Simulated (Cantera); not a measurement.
Source: NASA polynomial tables (part measured, part estimated), evaluated in Cantera. Values are per mole of reaction as written; species without (g) are pure solids or liquids, kept so even where they would boil at 1 bar. ZrN: taken at fixed stoichiometry.

3 Zr + 4 NO2(g) → 2 N2O(g) + 3 ZrO2

```csv
T (K),ΔH° (kJ),ΔS° (J/K),ΔG° (kJ),log10 K,condensed phases
300,-3265.9,-486.0,-3120.1,543.25,"Zr(α), ZrO2(monoclinic)"
2075,-3204.5,-418.9,-2335.2,58.78,"Zr(β), ZrO2(tetragonal)"
2125,?,?,?,?,"Zr(β), ZrO2(tetragonal)"
2175,-3267.7,-448.6,-2291.9,55.04,"Zr(l), ZrO2(tetragonal)"
2225,?,?,?,?,"Zr(l), ZrO2(tetragonal)"
2275,?,?,?,?,"Zr(l), ZrO2(tetragonal)"
2325,-3269.8,-449.6,-2224.5,49.98,"Zr(l), ZrO2(tetragonal)"
2375,-3270.6,-449.9,-2202.0,48.43,"Zr(l), ZrO2(tetragonal)"
2425,-3271.3,-450.2,-2179.5,46.95,"Zr(l), ZrO2(tetragonal)"
2475,-3272.1,-450.6,-2157.0,45.52,"Zr(l), ZrO2(tetragonal)"
2525,-3272.9,-450.9,-2134.5,44.16,"Zr(l), ZrO2(tetragonal)"
2575,-3273.8,-451.2,-2111.9,42.84,"Zr(l), ZrO2(tetragonal)"
```

Fill in the missing entries.


- 2125, ΔH° (kJ): -3204.2
- 2125, ΔS° (J/K): -418.8
- 2125, ΔG° (kJ): -2314.3
- 2125, log10 K: 56.89
- 2225, ΔH° (kJ): -3268.3
- 2225, ΔS° (J/K): -448.9
- 2225, ΔG° (kJ): -2269.4
- 2225, log10 K: 53.28
- 2275, ΔH° (kJ): -3269.1
- 2275, ΔS° (J/K): -449.3
- 2275, ΔG° (kJ): -2247.0
- 2275, log10 K: 51.59
